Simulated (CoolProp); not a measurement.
The fluid at 367.67 K and 0.207 MPa is compressed adiabatically to 0.78 MPa with isentropic efficiency 1. The same conditions are run with several fluids, on thermodynamics alone (safety and materials aside).

Values from CoolProp's reference Helmholtz-energy equation of state of each fluid (methanol: de Reuck 1993; cyclopropane: Polt 1992; R115: Lemmon 2016; isobutene: Lemmon 2005; isopentane: Lemmon 2006). The equations of Platzer and Polt are older, rougher fits.

Task: Rank methanol, cyclopropane, R115, isobutene, isopentane by work (kJ/kg), highest first.

Result: methanol (133), cyclopropane (101), isobutene (72.7), isopentane (53.7), R115 (26.6)

```tsv
fluid	final temperature (K)	final density (kg/m³)
methanol	451.2	7.08
cyclopropane	427.1	9.63
R115	403.5	38.0
isobutene	410.4	13.9
isopentane	401.3	19.6
```
